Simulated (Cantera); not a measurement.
Source: NASA polynomial tables (part measured, part estimated), evaluated in Cantera. Values are per mole of reaction as written; species without (g) are pure solids or liquids, kept so even where they would boil at 1 bar.

OH(g) + Cs → CsOH, with ΔH° = -456.1 kJ and ΔS° = -170.2 J/K at 300 K.

Problem. How far is the shortcut ΔG° ≈ ΔH°(300 K) − T·ΔS°(300 K) from the full temperature-dependent value at 1100, 1125, 1150, 1175, 1200 K?

Solution. 
```
T (K)  shortcut (kJ)  full (kJ)  difference (kJ)  difference in log10 K  condensed phases
-----  -------------  ---------  ---------------  ---------------------  ----------------
1100          -268.9     -287.4             18.6                  -0.88    Cs(l), CsOH(l)
1125          -264.6     -284.2             19.6                  -0.91    Cs(l), CsOH(l)
1150          -260.3     -281.0             20.6                  -0.94    Cs(l), CsOH(l)
1175          -256.1     -277.8             21.7                  -0.96    Cs(l), CsOH(l)
1200          -251.8     -274.5             22.7                  -0.99    Cs(l), CsOH(l)
```
The shortcut ignores heat capacities and the phase changes listed.
